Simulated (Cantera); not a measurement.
Predominance diagram of Cr at 1477 °C against the partial pressures of O₂ and N₂ (log10, bar). Standard-state values (1 bar) from the NASA 1993 polynomials, evaluated with Cantera. Candidates: Cr(s), CrN(s), Cr₂N(s), Cr₂O₃(s). Only these pure phases compete in this equilibrium. 

```
log p(N₂) \ log p(O₂)
        columns: -21, -19.5, -18, -16.5, -15, -13.5, -12, -10.5, -9, -7.5, -6, -4.5, -3, -1.5, 0
      0  A A A A A A B B B B B B B B B
   -0.8  C C C C C B B B B B B B B B B
   -1.5  C C C C C B B B B B B B B B B
   -2.3  C C C C C B B B B B B B B B B
   -3.1  C C C C C B B B B B B B B B B
   -3.8  C C C C C B B B B B B B B B B
   -4.6  C C C C C B B B B B B B B B B
   -5.4  C C C C C B B B B B B B B B B
   -6.2  C C C C C B B B B B B B B B B
   -6.9  C C C C C B B B B B B B B B B
   -7.7  C C C C C B B B B B B B B B B
   -8.5  C C C C C B B B B B B B B B B
   -9.2  C C C C C B B B B B B B B B B
    -10  C C C C C B B B B B B B B B B
```

A: Cr₂N(s); B: Cr₂O₃(s); C: Cr(s).
